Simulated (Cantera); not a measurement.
Mixture: C₂H₄ : O₂ : N₂ : H₂O = 1 : 3.33 : 12.5 : 4.3 (molar parts), equivalence ratio 0.90, at 24.7 atm, adiabatic and at constant volume. Ignition delay is the time to a rise of 400 K.

Computed with Cantera and GRI-Mech 3.0 (53 species, 325 reactions). GRI-Mech 3.0 was tuned for natural gas; its chemistry of ethylene as a main component is partial and can be far from experiment. The pressure lies above the range GRI-Mech 3.0 was tuned for (to about 10 atm).

Question: At T0 = 1275 K, what is the delay, and which 5 reactions control it most (d ln τ / d ln k, from doubling and halving each rate constant)?

Answer: The delay is 99.3 µs.
```tsv
reaction	d ln τ / d ln k	faster rate
C2H3 + O2 <=> CH2CHO + O	-0.54	shortens it
C2H3 + O2 <=> CH2O + HCO	0.48	lengthens it
H + O2 <=> O + OH	-0.31	shortens it
H2O2 + OH <=> H2O + HO2	-0.22	shortens it
H + O2 + H2O <=> HO2 + H2O	0.20	lengthens it
```
